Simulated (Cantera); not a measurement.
An adiabatic, constant-pressure homogeneous reactor starts with C2H4 : O2 : N2 = 1 : 4.92 : 14.8 (molar parts), equivalence ratio 0.61, at 1025 K and 180000 Pa. Integrator tolerance rtol = 1e-08.

Cantera simulation using GRI-Mech 3.0 (53 species, 325 reactions); the numbers are that mechanism's predictions, not measurements. GRI-Mech 3.0 was tuned for natural gas; its chemistry of ethylene as a main component is partial and can be far from experiment.

Q: What does this change do: pressure from 180000 Pa to 2300000 Pa?

A: 
```tsv
quantity	before	after
time of steepest temperature rise	66.6 ms	16.1 ms
temperature at 0.200 s	2495 K	2559 K
equilibrium temperature	2495 K	2559 K
x(C2H4) at 0.200 s	<1e-12 (gas-phase equilibrium <1e-12)	<1e-12 (gas-phase equilibrium <1e-12)
x(O2) at 0.200 s	0.0859 (gas-phase equilibrium 0.0859)	0.0845 (gas-phase equilibrium 0.0845)
x(HCO) at 0.200 s	1.39e-9 (gas-phase equilibrium 1.39e-9)	1.56e-9 (gas-phase equilibrium 1.56e-9)
x(CO) at 0.200 s	0.00804 (gas-phase equilibrium 0.00804)	0.00334 (gas-phase equilibrium 0.00334)
x(N2O) at 0.200 s	9.69e-7 (gas-phase equilibrium 9.69e-7)	3.85e-6 (gas-phase equilibrium 3.85e-6)
```
The pressure lies above the range GRI-Mech 3.0 was tuned for (to about 10 atm).

Q: What does this change do: initial temperature 1025 to 1075 K?

A: 
```json
[
 {"quantity": "time of steepest temperature rise", "before": "66.6 ms", "after": "12.7 ms"},
 {"quantity": "temperature at 0.200 s", "before": "2495 K", "after": "2522 K"},
 {"quantity": "equilibrium temperature", "before": "2495 K", "after": "2522 K"},
 {"quantity": "x(C2H4) at 0.200 s", "before": "<1e-12 (gas-phase equilibrium <1e-12)", "after": "<1e-12 (gas-phase equilibrium <1e-12)"},
 {"quantity": "x(O2) at 0.200 s", "before": "0.0859 (gas-phase equilibrium 0.0859)", "after": "0.0857 (gas-phase equilibrium 0.0857)"},
 {"quantity": "x(HCO) at 0.200 s", "before": "1.39e-9 (gas-phase equilibrium 1.39e-9)", "after": "1.83e-9 (gas-phase equilibrium 1.83e-9)"},
 {"quantity": "x(CO) at 0.200 s", "before": "0.00804 (gas-phase equilibrium 0.00804)", "after": "0.00916 (gas-phase equilibrium 0.00916)"},
 {"quantity": "x(N2O) at 0.200 s", "before": "9.69e-7 (gas-phase equilibrium 9.69e-7)", "after": "1.01e-6 (gas-phase equilibrium 1.01e-6)"}
]
```
